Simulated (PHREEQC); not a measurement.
PHREEQC input (Pitzer model, pitzer.dat):

```
SOLUTION 1
  temp 25
  units mol/kgw
  pH 7 charge
  Br 0.7
  Li 0.8
  Cl 1.838
  Ba 0.869
END
```

Output (species under 1e-10 mol/kgw left out):

```
Initial solution 1.

-----------------------------Solution composition------------------------------

	Elements           Molality       Moles

	Ba                8.690e-01   8.690e-01
	Br                7.000e-01   7.000e-01
	Cl                1.838e+00   1.838e+00
	Li                8.000e-01   8.000e-01

----------------------------Description of solution----------------------------

                                       pH  =   6.621      Charge balance
                                       pe  =   4.000
    Specific Conductance (µS/cm,  25°C)  = 118877
                        Density (g/cm³)  =   1.18672
                               Volume (L)  =   1.04994
                        Activity of water  =   0.920
                 Ionic strength (mol/kgw)  =   3.407e+00
                       Mass of water (kg)  =   1.000e+00
                 Total alkalinity (eq/kg)  =   3.712e-16
                       Temperature (°C)  =  25.00
                  Electrical balance (eq)  =   4.202e-12
 Percent error, 100*(Cat-|An|)/(Cat+|An|)  =   0.00
                               Iterations  =   7
                         Gamma iterations  =   4
                      Osmotic coefficient  =   1.10279
                         Density of water  =   0.99704
                                  Total H  = 1.110124e+02
                                  Total O  = 5.550622e+01

----------------------------Distribution of species----------------------------

                                                    MacInnes  MacInnes
                                MacInnes       Log       Log       Log    mole V
   Species          Molality    Activity  Molality  Activity     Gamma  cm³/mol

   OH-             1.529e-07   3.889e-08    -6.816    -7.410    -0.595      1.32
   H+              1.529e-07   2.394e-07    -6.816    -6.621     0.195      0.00
   H2O             5.551e+01   9.198e-01     1.744    -0.036     0.000     18.07
Ba            8.690e-01
   Ba+2            8.690e-01   3.612e-01    -0.061    -0.442    -0.381     -8.33
Br            7.000e-01
   Br-             7.000e-01   4.257e-01    -0.155    -0.371    -0.216     25.94
Cl            1.838e+00
   Cl-             1.838e+00   1.051e+00     0.264     0.022    -0.243     19.64
Li            8.000e-01
   Li+             8.000e-01   1.092e+00    -0.097     0.038     0.135     -0.04

------------------------------Saturation indices-------------------------------

  Phase               SI** log IAP   log K(298 K,   1 atm)

  H2O(g)           -1.54     -0.04    1.50  H2O

**For a gas, SI = log10(fugacity). Fugacity = pressure * phi / 1 atm.
  For ideal gases, phi = 1.
```

Precipitation was switched off in this run. Rows of some solids may be left out of the saturation table. The pe isn't typed and stays at its default of 4, so the indices of metals, sulfur and redox gases mean little.
